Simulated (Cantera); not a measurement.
An isothermal, constant-pressure homogeneous reactor starts with C2H6 : O2 : N2 = 0.016 : 0.0066 : 1 (molar parts), equivalence ratio 8.5, at 1250 K and 1.01 bar. Integrator tolerance rtol = 1e-08.

Model: GRI-Mech 3.0 (53 species, 325 reactions), integrated in Cantera. GRI-Mech 3.0 stops at C3 and has no aromatics, soot or wall deposition, so with more carbon than oxygen in the feed, carbon stays in small species such as C2H2 where larger ones or solid carbon would form.

Q: What does this change do: C2H6 0.016 to 0.0071 parts?

A: 
```csv
quantity,before,after
x(C2H6) at 20.0 s,1.77e-6 (gas-phase equilibrium 4.72e-7),1.75e-7 (gas-phase equilibrium 9.53e-10)
x(O2) at 20.0 s,<1e-12 (gas-phase equilibrium <1e-12),1.37e-7 (gas-phase equilibrium <1e-12)
x(H2) at 20.0 s,0.0236 (gas-phase equilibrium 0.0307),0.0106 (gas-phase equilibrium 0.0199)
x(N2O) at 20.0 s,<1e-12 (gas-phase equilibrium <1e-12),<1e-12 (gas-phase equilibrium <1e-12)
x(HCN) at 20.0 s,1.40e-8 (gas-phase equilibrium 0.0117),5.08e-8 (gas-phase equilibrium 0.000821)
```

Q: What does this change do: temperature 1250 to 1573 K?

A: 
| quantity | before | after |
|---|---|---|
| x(C2H6) at 20.0 s | 1.77e-6 (gas-phase equilibrium 4.72e-7) | 4.13e-8 (gas-phase equilibrium 9.20e-10) |
| x(O2) at 20.0 s | <1e-12 (gas-phase equilibrium <1e-12) | <1e-12 (gas-phase equilibrium <1e-12) |
| x(H2) at 20.0 s | 0.0236 (gas-phase equilibrium 0.0307) | 0.0334 (gas-phase equilibrium 0.0362) |
| x(N2O) at 20.0 s | <1e-12 (gas-phase equilibrium <1e-12) | <1e-12 (gas-phase equilibrium <1e-12) |
| x(HCN) at 20.0 s | 1.40e-8 (gas-phase equilibrium 0.0117) | 2.72e-6 (gas-phase equilibrium 0.0157) |

Q: What does this change do: C2H6 0.016 to 0.0029 parts?

A: 
```csv
quantity,before,after
x(C2H6) at 20.0 s,1.77e-6 (gas-phase equilibrium 4.72e-7),9.06e-10 (gas-phase equilibrium <1e-12)
x(O2) at 20.0 s,<1e-12 (gas-phase equilibrium <1e-12),2.10e-7 (gas-phase equilibrium <1e-12)
x(H2) at 20.0 s,0.0236 (gas-phase equilibrium 0.0307),0.00270 (gas-phase equilibrium 0.00382)
x(N2O) at 20.0 s,<1e-12 (gas-phase equilibrium <1e-12),1.64e-11 (gas-phase equilibrium <1e-12)
x(HCN) at 20.0 s,1.40e-8 (gas-phase equilibrium 0.0117),4.88e-7 (gas-phase equilibrium 4.49e-10)
```
